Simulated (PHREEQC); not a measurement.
Predominance of Si at 40 °C: total Si 1e-06 mol/kgw, Cl 0.0089, in an inert sodium salt; pH is set by adding NaOH or an inert acid, and the ionic strength runs from 0.028 to 0.79 mol/kgw over the map. No CO2 enters from the air. The second axis is log10 of total F in mol/kgw; Si is present as Si, under 0.21 atm of O2. Only these solids could form: Quartz.  Each point names the form that holds most of the Si.

Model: ion-association model, wateq4f.dat, run in PHREEQC.

```
log total F | pH from 4 to 13 in steps of 0.75
    -1 | 4 4 4 1 1 1 1 1 2 2 2 2 3
 -1.42 | 4 4 1 1 1 1 1 1 2 2 2 2 3
 -1.83 | 4 1 1 1 1 1 1 1 2 2 2 2 3
 -2.25 | 1 1 1 1 1 1 1 1 2 2 2 2 3
 -2.67 | 1 1 1 1 1 1 1 1 2 2 2 2 3
 -3.08 | 1 1 1 1 1 1 1 1 2 2 2 2 3
  -3.5 | 1 1 1 1 1 1 1 1 2 2 2 2 3
 -3.92 | 1 1 1 1 1 1 1 1 2 2 2 2 3
 -4.33 | 1 1 1 1 1 1 1 1 2 2 2 2 3
 -4.75 | 1 1 1 1 1 1 1 1 2 2 2 2 3
 -5.17 | 1 1 1 1 1 1 1 1 2 2 2 2 3
 -5.58 | 1 1 1 1 1 1 1 1 2 2 2 2 3
    -6 | 1 1 1 1 1 1 1 1 2 2 2 2 3
```

Key: 1 = H4SiO4 (aq), 2 = H3SiO4-, 3 = H2SiO4-2, 4 = SiF6-2.

Phases and species missing from the database can't appear, and slow reactions may keep a real system off this map. Constants without temperature data keep their 25 °C values here. SiF6-2 is the database's only silicon fluoride.
